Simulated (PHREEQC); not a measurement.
## Polishing slurry liquid

A solution holds 5.8 mmol/kgw KOH, 0.01 mmol/kgw H4SiO4 and 0.2 mmol/kgw CO2, at 20 °C and 50 atm. Closed to the air; pH follows from the charge balance.

Model: ion-association model, phreeqc.dat, run in PHREEQC.

Give the saturation index SI = log(IAP/K) of Chalcedony (SiO2), Quartz (SiO2), before anything precipitates. Which could form?

Chalcedony -3.41; Quartz -2.96. All of them are undersaturated. (pH 11.84.)

Under pressure, the constants of complexes without a molar volume in the database are unreliable.

A positive SI says that a solid can form, not how fast.
